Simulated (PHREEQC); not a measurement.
Ca(OH)2 is added in steps, without added water, to 1 kg of water holding 4.6 mmol/kgw KH2PO4, 0.16 mmol/kgw HCl and 1 mmol/kgw H4SiO4, at 25 °C. O2 is buffered at 0.21 atm. No CO2 enters from the air. Solids allowed: Portlandite, Hydroxyapatite, SiO2(a). Others were left out.

Base run: PHREEQC, ion-association model, wateq4f.dat. Each further column changes one thing. The table gives Ca+2 (mol/kgw).

| Ca(OH)2 added (mol) | base | H4SiO4 from 0.001 to 0.0002 mol/kgw | KH2PO4 from 0.0046 to 0.0092 mol/kgw | no solid may form |
|---|---|---|---|---|
| 0 | 0 | 0 | 0 | 0 |
| 0.00069 | 0.000244 | 0.000244 | 0.000370 | 0.000510 |
| 0.00138 | 0.000131 | 0.000131 | 0.000252 | (withheld) |
| 0.00207 | 6.76e-5 | 6.76e-5 | 0.000169 | 0.00115 |
| 0.00276 | 3.32e-5 | 3.31e-5 | 0.000114 | (withheld) |
| 0.00345 | 1.27e-5 | 1.26e-5 | 7.88e-5 | 0.000987 |
| 0.00414 | 6.24e-7 | 1.73e-7 | 5.49e-5 | 0.000816 |
| 0.00483 | 8.82e-8 | 3.48e-8 | (withheld) | (withheld) |
| 0.00552 | 3.70e-8 | 2.38e-8 | 2.61e-5 | 0.001000 |
| 0.00621 | 2.83e-8 | 2.16e-8 | (withheld) | 0.00160 |
| 0.0069 | 3.02e-8 | 2.49e-8 | 9.37e-6 | 0.00223 |

### Question
What belongs in the gaps?

### Answer

- 0.00138, no solid may form: 0.000875
- 0.00276, no solid may form: 0.00117
- 0.00483, KH2PO4 from 0.0046 to 0.0092 mol/kgw: 3.83e-5
- 0.00483, no solid may form: 0.000731
- 0.00621, KH2PO4 from 0.0046 to 0.0092 mol/kgw: 1.68e-5

H3PO4, which wateq4f.dat lacks, is added to it with the constant of phreeqc.dat. In at least one series the solution becomes supersaturated in solids that the run did not let form, among them Hydroxyapatite.
